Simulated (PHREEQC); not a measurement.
Part of a PHREEQC output (ion-association model, wateq4f.dat) (species under 1e-09 mol/kgw left out):

```
Initial solution 1.

-----------------------------Solution composition------------------------------

	Elements           Molality       Moles

	F                 2.700e-01   2.700e-01
	K                 4.900e-02   4.900e-02
	P                 4.900e-02   4.900e-02
	S(6)              2.400e-03   2.400e-03
	Zn                2.400e-03   2.400e-03

----------------------------Description of solution----------------------------

                                       pH  =   2.208      Charge balance
                                       pe  =   4.000
                        Activity of water  =   0.995
                 Ionic strength (mol/kgw)  =   6.397e-02
                       Mass of water (kg)  =   1.000e+00
                 Total alkalinity (eq/kg)  =  -2.700e-01
                       Temperature (°C)  =  25.00
                  Electrical balance (eq)  =   7.295e-11
 Percent error, 100*(Cat-|An|)/(Cat+|An|)  =   0.00
                               Iterations  =  10
                                  Total H  = 1.113804e+02
                                  Total O  = 5.571182e+01

----------------------------Distribution of species----------------------------

                                               Log       Log       Log    mole V
   Species          Molality    Activity  Molality  Activity     Gamma  cm³/mol

   H+              7.349e-03   6.200e-03    -2.134    -2.208    -0.074      0.00
   H2O             5.551e+01   9.945e-01     1.744    -0.002     0.000     18.07
F             2.700e-01
   HF              1.351e-01   1.371e-01    -0.869    -0.863     0.006     (0)
   H2F2            4.828e-02   4.900e-02    -1.316    -1.310     0.006     (0)
   F-              1.856e-02   1.475e-02    -1.731    -1.831    -0.100     (0)
   HF2-            9.766e-03   7.758e-03    -2.010    -2.110    -0.100     (0)
   ZnF+            2.362e-04   1.906e-04    -3.627    -3.720    -0.093     (0)
K             4.900e-02
   K+              4.878e-02   3.884e-02    -1.312    -1.411    -0.099     (0)
   KSO4-           2.216e-04   1.805e-04    -3.655    -3.744    -0.089     (0)
   KHPO4-          2.144e-08   1.747e-08    -7.669    -7.758    -0.089     (0)
P             4.900e-02
   H2PO4-          2.828e-02   2.304e-02    -1.549    -1.638    -0.089     (0)
   H3PO4           2.072e-02   2.103e-02    -1.684    -1.677     0.006     (0)
   HPO4-2          5.340e-07   2.307e-07    -6.272    -6.637    -0.365     (0)
   KHPO4-          2.144e-08   1.747e-08    -7.669    -7.758    -0.089     (0)
S(6)          2.400e-03
   SO4-2           1.540e-03   6.614e-04    -2.812    -3.180    -0.367     (0)
   HSO4-           4.949e-04   3.987e-04    -3.305    -3.399    -0.094     (0)
   KSO4-           2.216e-04   1.805e-04    -3.655    -3.744    -0.089     (0)
   ZnSO4           1.398e-04   1.419e-04    -3.854    -3.848     0.006     (0)
   Zn(SO4)2-2      1.799e-06   7.627e-07    -5.745    -6.118    -0.373     (0)
Zn            2.400e-03
   Zn+2            2.022e-03   9.151e-04    -2.694    -3.039    -0.344     (0)
   ZnF+            2.362e-04   1.906e-04    -3.627    -3.720    -0.093     (0)
   ZnSO4           1.398e-04   1.419e-04    -3.854    -3.848     0.006     (0)
   Zn(SO4)2-2      1.799e-06   7.627e-07    -5.745    -6.118    -0.373     (0)

------------------------------Saturation indices-------------------------------

  Phase               SI** log IAP   log K(298 K,   1 atm)

  Bianchite        -4.47     -6.23   -1.76  ZnSO4:6H2O
  Goslarite        -4.27     -6.23   -1.96  ZnSO4:7H2O
  H2(g)           -12.42    -15.57   -3.15  H2
  H2O(g)           -1.51     -0.00    1.51  H2O
  O2(g)           -58.36    -61.25   -2.89  O2
  Zincite(c)       -9.77      1.37   11.14  ZnO
  Zincosite        -9.23     -6.22    3.01  ZnSO4
  Zn(OH)2-a       -11.08      1.37   12.45  Zn(OH)2
  Zn(OH)2-b       -10.38      1.37   11.75  Zn(OH)2
  Zn(OH)2-c       -10.83      1.37   12.20  Zn(OH)2
  Zn(OH)2-e       -10.13      1.37   11.50  Zn(OH)2
  Zn(OH)2-g       -10.34      1.37   11.71  Zn(OH)2
  Zn2(OH)2SO4     -12.35     -4.85    7.50  Zn2(OH)2SO4
  Zn3(PO4)2:4w    -10.64    -42.68  -32.04  Zn3(PO4)2:4H2O
  Zn3O(SO4)2      -30.08    -11.06   19.02  ZnO:2ZnSO4
  Zn4(OH)6SO4     -30.50     -2.10   28.40  Zn4(OH)6SO4
  ZnF2             -5.18     -6.70   -1.52  ZnF2
  ZnMetal         -36.80    -11.04   25.76  Zn
  ZnO(a)           -9.94      1.37   11.31  ZnO
  ZnSO4:H2O        -5.65     -6.22   -0.57  ZnSO4:H2O

**For a gas, SI = log10(fugacity). Fugacity = pressure * phi / 1 atm.
  For ideal gases, phi = 1.
```

### Question
What share of the Zn does its main species hold, and what mean charge does dissolved Zn carry?

### Answer
Zn+2 holds 84 % of the Zn; over all its species the charge per Zn is 1.78.

Precipitation was switched off in this run. wateq4f.dat counts part of the HF as a dimer, H2F2, which phreeqc.dat doesn't know; its constant is uncertain. H3PO4, which wateq4f.dat lacks, is added to it with the constant of phreeqc.dat. The database has no phosphate complexes of Zn. Rows of some solids may be left out of the saturation table. The pe isn't typed and stays at its default of 4, so the indices of metals, sulfur and redox gases mean little.
